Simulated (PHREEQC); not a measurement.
Part of a PHREEQC output (ion-association model, wateq4f.dat) (species under 1e-09 mol/kgw left out):

```
Initial solution 1.

-----------------------------Solution composition------------------------------

	Elements           Molality       Moles

	C(4)              1.700e-04   1.700e-04
	Cl                1.500e-03   1.500e-03
	F                 7.900e-04   7.900e-04
	Na                3.400e-04   3.400e-04
	Tma               7.900e-04   7.900e-04

----------------------------Description of solution----------------------------

                                       pH  =   3.202      Charge balance
                                       pe  =   4.000
                        Activity of water  =   1.000
                 Ionic strength (mol/kgw)  =   1.788e-03
                       Mass of water (kg)  =   1.000e+00
                 Total alkalinity (eq/kg)  =  -1.160e-03
                       Total CO2 (mol/kg)  =   1.700e-04
                       Temperature (°C)  =  60.00
                  Electrical balance (eq)  =  -2.819e-18
 Percent error, 100*(Cat-|An|)/(Cat+|An|)  =  -0.00
                               Iterations  =   8
                                  Total H  = 1.110136e+02
                                  Total O  = 5.550656e+01

----------------------------Distribution of species----------------------------

                                               Log       Log       Log    mole V
   Species          Molality    Activity  Molality  Activity     Gamma  cm³/mol

   H+              6.576e-04   6.273e-04    -3.182    -3.202    -0.020      0.00
   H2O             5.551e+01   9.999e-01     1.744    -0.000     0.000     18.32
C(4)          1.700e-04
   CO2             1.699e-04   1.699e-04    -3.770    -3.770     0.000     (0)
   HCO3-           1.458e-07   1.388e-07    -6.836    -6.858    -0.021     (0)
Cl            1.500e-03
   Cl-             1.500e-03   1.426e-03    -2.824    -2.846    -0.022     (0)
F             7.900e-04
   HF              5.016e-04   5.018e-04    -3.300    -3.300     0.000     (0)
   F-              2.868e-04   2.726e-04    -3.542    -3.564    -0.022     (0)
   HF2-            6.324e-07   6.012e-07    -6.199    -6.221    -0.022     (0)
   H2F2            1.714e-07   1.715e-07    -6.766    -6.766     0.000     (0)
   NaF             5.071e-08   5.073e-08    -7.295    -7.295     0.000     (0)
Na            3.400e-04
   Na+             3.399e-04   3.234e-04    -3.469    -3.490    -0.022     (0)
   NaF             5.071e-08   5.073e-08    -7.295    -7.295     0.000     (0)
Tma           7.900e-04
   Tma+            7.900e-04   7.512e-04    -3.102    -3.124    -0.022     (0)

------------------------------Saturation indices-------------------------------

  Phase               SI** log IAP   log K(333 K,   1 atm)

  CO2(g)           -1.99     -3.77   -1.78  CO2
  H2(g)           -14.40    -17.69   -3.29  H2
  H2O(g)           -0.70     -0.00    0.70  H2O
  Halite           -7.99     -6.34    1.65  NaCl
  Nahcolite       -10.09    -10.35   -0.26  NaHCO3
  Natron          -20.68    -20.78   -0.10  Na2CO3:10H2O
  O2(g)           -43.83    -46.89   -3.06  O2
  Thermonatrite   -20.69    -20.78   -0.09  Na2CO3:H2O
  Trona           -28.95    -31.13   -2.18  NaHCO3:Na2CO3:2H2O

**For a gas, SI = log10(fugacity). Fugacity = pressure * phi / 1 atm.
  For ideal gases, phi = 1.
```

Task: What share of the F does its main species hold, and what mean charge does dissolved F carry?

Result: HF holds 63 % of the F; over all its species the charge per F is -0.36.

This is a speciation only: nothing precipitates in the calculation. (CH3)4N+ isn't in the database: it is added as a free cation with an ion size of 4 Å. Away from 25 °C the constants follow the database's enthalpies or fits; those with neither stay at their 25 °C values. Rows of some solids may be left out of the saturation table. The pe isn't typed and stays at its default of 4, so the indices of metals, sulfur and redox gases mean little. Solids whose constants lack an enthalpy keep their 25 °C log K in the table.
